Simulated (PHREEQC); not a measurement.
PHREEQC input (ion-association model, wateq4f.dat):

```
SOLUTION 1
  temp 25
  units mol/kgw
  pH 7 charge
  F 0.157
  Cs 0.14
  N(5) 0.0017
  Li 0.0017
END
```

Output:

```
Initial solution 1.

-----------------------------Solution composition------------------------------

	Elements           Molality       Moles

	Cs                1.400e-01   1.400e-01
	F                 1.570e-01   1.570e-01
	Li                1.700e-03   1.700e-03
	N(5)              1.700e-03   1.700e-03

----------------------------Description of solution----------------------------

                                       pH  =   4.130      Charge balance
                                       pe  =   4.000
                        Activity of water  =   0.995
                 Ionic strength (mol/kgw)  =   1.418e-01
                       Mass of water (kg)  =   1.000e+00
                 Total alkalinity (eq/kg)  =  -1.700e-02
                       Temperature (°C)  =  25.00
                  Electrical balance (eq)  =  -3.557e-15
 Percent error, 100*(Cat-|An|)/(Cat+|An|)  =  -0.00
                               Iterations  =   8
                                  Total H  = 1.110294e+02
                                  Total O  = 5.551132e+01

----------------------------Distribution of species----------------------------

                                               Log       Log       Log    mole V
   Species          Molality    Activity  Molality  Activity     Gamma  cm³/mol

   H+              9.147e-05   7.420e-05    -4.039    -4.130    -0.091      0.00
   OH-             1.828e-10   1.342e-10    -9.738    -9.872    -0.134     (0)
   H2O             5.551e+01   9.950e-01     1.744    -0.002     0.000     18.07
Cs            1.400e-01
   Cs+             1.400e-01   1.067e-01    -0.854    -0.972    -0.118     (0)
F             1.570e-01
   F-              1.344e-01   9.873e-02    -0.872    -1.006    -0.134     (0)
   HF              1.063e-02   1.099e-02    -1.973    -1.959     0.014     (0)
   HF2-            5.666e-03   4.162e-03    -2.247    -2.381    -0.134     (0)
   H2F2            3.044e-04   3.145e-04    -3.517    -3.502     0.014     (0)
H(0)          7.544e-20
   H2              3.772e-20   3.897e-20   -19.423   -19.409     0.014     (0)
Li            1.700e-03
   Li+             1.700e-03   1.319e-03    -2.770    -2.880    -0.110     (0)
N(5)          1.700e-03
   NO3-            1.700e-03   1.231e-03    -2.770    -2.910    -0.140     (0)
O(0)          0.000e+00
   O2              0.000e+00   0.000e+00   -53.580   -53.566     0.014     (0)

------------------------------Saturation indices-------------------------------

  Phase               SI** log IAP   log K(298 K,   1 atm)

  H2(g)           -16.26    -19.41   -3.15  H2
  H2O(g)           -1.51     -0.00    1.51  H2O
  O2(g)           -50.67    -53.57   -2.89  O2

**For a gas, SI = log10(fugacity). Fugacity = pressure * phi / 1 atm.
  For ideal gases, phi = 1.
```

This is a speciation only: nothing precipitates in the calculation. Rows of some solids may be left out of the saturation table. The pe isn't typed and stays at its default of 4, so the indices of metals, sulfur and redox gases mean little.
